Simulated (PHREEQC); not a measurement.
PHREEQC input (ion-association model, phreeqc.dat):

```
SOLUTION 1
  temp 10
  units mmol/kgw
  pH 7 charge
  Cl 42
  K 42
END
USE solution 1
INCREMENTAL_REACTIONS true
KINETICS 1
  Quartz
    -formula SiO2
    -m0 0.014
    -parms 7 1
  -steps 600000 351000 559000 880000 1.4e+06 2.21e+06 3.51e+06 5.59e+06 8.8e+06 1.4e+07 2.21e+07 3.51e+07 5.59e+07 8.8e+07 1.4e+08 2.21e+08
  -cvode true
EQUILIBRIUM_PHASES 1
  CO2(g) -3.4 10
  O2(g) -0.68 10
SELECTED_OUTPUT 1
  -reset false
  -pH true
  -pe true
  -ionic_strength true
  -water true
  -kinetic_reactants Quartz
  -totals C Cl K Si C(-4) C(4)
  -molalities H+ K+ H4SiO4 Cl- CO3-2 OH- O2 HCO3- CO2 (CO2)2
    H3SiO4- H2SiO4-2
  -saturation_indices Quartz Chalcedony Sylvite
PRINT
  -reset false
END
```

Selected output (columns that matter, 16 of 16 rows; time (s) added in front):

```
time (s)	Si	m_H4SiO4	si_Quartz	si_Chalcedony	dk_Quartz
600000	1.7464e-10	1.7463e-10	-5.5394	-6.0177	-1.7464e-10
951000	2.768e-10	2.7679e-10	-5.3394	-5.8177	-1.0216e-10
1.51e+06	4.3951e-10	4.3949e-10	-5.1386	-5.6169	-1.627e-10
2.39e+06	6.9564e-10	6.9562e-10	-4.9392	-5.4175	-2.5614e-10
3.79e+06	1.1031e-09	1.1031e-09	-4.739	-5.2172	-4.0748e-10
6e+06	1.7464e-09	1.7463e-09	-4.5394	-5.0177	-6.4324e-10
9.51e+06	2.768e-09	2.7679e-09	-4.3394	-4.8177	-1.0216e-09
1.51e+07	4.3949e-09	4.3947e-09	-4.1386	-4.6169	-1.6269e-09
2.39e+07	6.9559e-09	6.9557e-09	-3.9392	-4.4175	-2.5611e-09
3.79e+07	1.103e-08	1.103e-08	-3.739	-4.2173	-4.0741e-09
6e+07	1.7461e-08	1.746e-08	-3.5395	-4.0178	-6.4305e-09
9.51e+07	2.7672e-08	2.7671e-08	-3.3395	-3.8178	-1.0211e-08
1.51e+08	4.393e-08	4.3928e-08	-3.1388	-3.6171	-1.6258e-08
2.39e+08	6.9511e-08	6.9509e-08	-2.9395	-3.4178	-2.5582e-08
3.79e+08	1.1018e-07	1.1018e-07	-2.7395	-3.2178	-4.0668e-08
6e+08	1.743e-07	1.743e-07	-2.5403	-3.0186	-6.4123e-08
```

Complexes and solids missing from the database can't appear. Away from 25 °C the constants follow the database's enthalpies or fits; those with neither stay at their 25 °C values.
